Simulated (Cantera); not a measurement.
What does this Cantera script print?

```python
import numpy as np
import cantera as ct

gas_names = """
    C CCL CCL2 CCL3 CCL4 CH CHCL CHCL3 CH2 CH2CL2 CH3 CH3CL CH4 C2 C2CL2 C2CL4 C2CL6 C2H C2HCL
    C2H2,acetylene C2H2,vinylidene C2H3,vinyl C2H4 C2H5 C2H6 C3 C3H3,propargyl C3H4,allene C3H4,propyne
    C3H4,cyclo- C3H5,allyl C3H6,propylene C3H6,cyclo- C3H7,n-propyl C3H7,i-propyl C3H8 C4 C4H2
    C4H4,1,3-cyclo- C4H6,butadiene C4H6,2-butyne C4H6,cyclo- C4H8,1-butene C4H8,cis2-buten
    C4H8,tr2-butene C4H8,isobutene C4H8,cyclo- C4H9,n-butyl C4H9,i-butyl C4H9,s-butyl C4H9,t-butyl
    C4H10,isobutane C4H10,n-butane C5 C5H6,1,3cyclo- C5H8,cyclo- C5H10,1-pentene C5H10,cyclo-
    C5H11,pentyl C5H11,t-pentyl C5H12,n-pentane C5H12,i-pentane CH3C(CH3)2CH3 C6H2 C6H5,phenyl C6H6
    C6H10,cyclo- C6H12,1-hexene C6H12,cyclo- C6H13,n-hexyl C7H7,benzyl C7H8 C7H14,1-heptene
    C7H15,n-heptyl C7H16,n-heptane C8H8,styrene C8H10,ethylbenz C8H16,1-octene C8H17,n-octyl
    C8H18,isooctane C8H18,n-octane C9H19,n-nonyl C10H8,naphthale C10H21,n-decyl C12H9,o-bipheny
    C12H10,bipheny CL CL2 H HCL H2 Si SiC SiC2 SiC4H12 SiCL SiCL2 SiCL3 SiCL4 SiH SiHCL3 SiH2 SiH2CL2
    SiH3 SiH3CL SiH4 Si2 Si2C Si3
""".split()
cond_names = """
    C(gr) C6H6(L) C7H8(L) C8H18(L),n-octa Si(cr) Si(L) SiC(b)
""".split()


def load(file, names, dense=False):
    # The tables refer to 1 bar. Condensed volumes are neglected.
    table = {s.name: s for s in ct.Species.list_from_file(file)}
    out = []
    for n in names:
        d = dict(table[n].input_data)
        d["thermo"] = dict(d["thermo"], **{"reference-pressure": 1e5})
        if dense:
            d["equation-of-state"] = {"model": "constant-volume", "density": "1e6 g/cm^3"}
        out.append(ct.Species.from_dict(d))
    return out


gas = ct.Solution(thermo="ideal-gas", species=load("nasa_gas.yaml", gas_names))
cond = {s.name: ct.Solution(thermo="fixed-stoichiometry", species=[s], name=s.name)
        for s in load("nasa_condensed.yaml", cond_names, dense=True)}
atoms = {
    'CH3SiCl3': {'C': 1, 'H': 3, 'Si': 1, 'CL': 3},
    'C2H4': {'C': 2, 'H': 4},
    'H2': {'H': 2},
}
top_T = {'C(gr)': 4500, 'SiC(b)': 3050}  # K; cautious upper limits of use, not melting points


def equilibrate(T, P, feed):
    n = {}
    for name, mol in feed.items():
        for a, k in atoms[name].items():
            n[a] = n.get(a, 0.0) + k * mol
    gas.TPX = T, P, n
    mass = sum(n.values()) * gas.mean_molecular_weight
    gas.equilibrate("TP")
    valid = [c for c in cond.values() if c.min_temp <= T <= top_T.get(c.name, c.max_temp)]
    mix = ct.Mixture([(gas, mass / gas.mean_molecular_weight)] + [(c, 0.0) for c in valid])
    mix.T, mix.P = T, P
    mix.equilibrate("TP", solver="vcs", rtol=1e-11, max_steps=5000)
    return mix


results = []
feed = {'CH3SiCl3': 1, 'C2H4': 0.13, 'H2': 4.5}  # mol
P = 130  # Pa
for T in [1223, 1323, 1423, 1523, 1623, 1723, 1823, 1923, 2023, 2123, 2223]:
    mix = equilibrate(T, P, feed)
    results.append((T, P, feed, dict(zip(mix.species_names, mix.species_moles))))

top = {s: max(r[3][s] / sum(r[3][g] for g in gas_names) for r in results) for s in gas_names}
cols = sorted((s for s in top if top[s] > 0.001), key=lambda s: -top[s])[:7]
seen = [c for c in cond_names if any(r[3].get(c, 0) > 1e-12 for r in results)]
print("log10 of partial pressures in bar; condensed amounts in mol")
print(f"{'T/K':>10s}" + "".join(f"{s[:9]:>10s}" for s in cols + seen))
for T, P, feed, n in results:
    ng = sum(n[g] for g in gas_names)
    print(f"{T:10.4g}" + "".join(f"{np.log10(max(n[s] / ng * P / 1e5, 1e-99)):10.3f}" for s in cols)
          + "".join(f"{n.get(c, 0):10.4g}" for c in seen))
```

Result:

```
log10 of partial pressures in bar; condensed amounts in mol
       T/K        H2       HCL         H        CL        Si     SiCL2      SiCL     C(gr)    SiC(b)
      1223    -3.094    -3.308    -8.069    -8.348   -14.206    -5.849   -11.848    0.2825    0.9774
      1323    -3.096    -3.306    -7.348    -7.634   -12.530    -5.557   -10.683    0.2816    0.9783
      1423    -3.095    -3.309    -6.725    -7.025   -11.091    -5.318    -9.689    0.2914    0.9685
      1523    -3.094    -3.313    -6.183    -6.498    -9.843    -5.118    -8.830    0.3073    0.9525
      1623    -3.093    -3.321    -5.707    -6.038    -8.750    -4.949    -8.082    0.3283    0.9313
      1723    -3.092    -3.331    -5.285    -5.635    -7.785    -4.809    -7.426    0.3536    0.9055
      1823    -3.092    -3.344    -4.909    -5.279    -6.928    -4.693    -6.847    0.3823    0.8756
      1923    -3.096    -3.363    -4.574    -4.965    -6.160    -4.601    -6.335    0.4153      0.84
      2023    -3.105    -3.391    -4.274    -4.689    -5.469    -4.534    -5.883    0.4611    0.7876
      2123    -3.127    -3.435    -4.009    -4.451    -4.845    -4.498    -5.485    0.5588    0.6683
      2223    -3.176    -3.510    -3.781    -4.254    -4.277    -4.507    -5.146     0.853    0.2801
```

Cantera equilibrium calculation (NASA polynomials, part measured and part estimated; ideal gas, pure solids and liquids). The feed counts by its element totals alone. The tables' values for SiCl, SiCl3 are old estimates; treat these amounts as uncertain. Gases not in the tables: Si2H6 and higher silanes.
